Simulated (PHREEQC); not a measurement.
PHREEQC input (ion-association model, wateq4f.dat):

```
SOLUTION 1
  temp 20
  units mmol/kgw
  pH 7 charge
  F 41.46
  K 21
  Si 0.56
END
```

Output (species under 1e-08 mol/kgw left out):

```
Initial solution 1.

-----------------------------Solution composition------------------------------

	Elements           Molality       Moles

	F                 4.146e-02   4.146e-02
	K                 2.100e-02   2.100e-02
	Si                5.600e-04   5.600e-04

----------------------------Description of solution----------------------------

                                       pH  =   3.185      Charge balance
                                       pe  =   4.000
                        Activity of water  =   0.999
                 Ionic strength (mol/kgw)  =   2.230e-02
                       Mass of water (kg)  =   1.000e+00
                 Total alkalinity (eq/kg)  =  -2.046e-02
                       Temperature (°C)  =  20.00
                  Electrical balance (eq)  =   1.409e-17
 Percent error, 100*(Cat-|An|)/(Cat+|An|)  =   0.00
                               Iterations  =  12
                                  Total H  = 1.110307e+02
                                  Total O  = 5.550622e+01

----------------------------Distribution of species----------------------------

                                               Log       Log       Log    mole V
   Species          Molality    Activity  Molality  Activity     Gamma  cm³/mol

   H+              7.361e-04   6.524e-04    -3.133    -3.185    -0.052      0.00
   H2O             5.551e+01   9.990e-01     1.744    -0.000     0.000     18.05
F             4.146e-02
   F-              1.953e-02   1.684e-02    -1.709    -1.774    -0.064     (0)
   HF              1.499e-02   1.507e-02    -1.824    -1.822     0.002     (0)
   HF2-            1.083e-03   9.337e-04    -2.965    -3.030    -0.064     (0)
   H2F2            7.037e-04   7.073e-04    -3.153    -3.150     0.002     (0)
   SiF6-2          5.600e-04   3.203e-04    -3.252    -3.495    -0.243     (0)
K             2.100e-02
   K+              2.100e-02   1.812e-02    -1.678    -1.742    -0.064     (0)
Si            5.600e-04
   SiF6-2          5.600e-04   3.203e-04    -3.252    -3.495    -0.243     (0)

------------------------------Saturation indices-------------------------------

  Phase               SI** log IAP   log K(293 K,   1 atm)

  Chalcedony       -6.88    -10.49   -3.61  SiO2
  Cristobalite     -6.84    -10.49   -3.66  SiO2
  H2(g)           -14.37    -17.50   -3.13  H2
  H2O(g)           -1.64     -0.00    1.64  H2O
  O2(g)           -56.17    -59.02   -2.85  O2
  Quartz           -6.44    -10.49   -4.06  SiO2
  Silicagel        -7.42    -10.49   -3.07  SiO2
  SiO2(a)          -7.74    -10.49   -2.75  SiO2

**For a gas, SI = log10(fugacity). Fugacity = pressure * phi / 1 atm.
  For ideal gases, phi = 1.
```

No solid was allowed to form. SiF6-2 is the database's only silicon fluoride. Rows of some solids may be left out of the saturation table. The pe isn't typed and stays at its default of 4, so the indices of metals, sulfur and redox gases mean little.
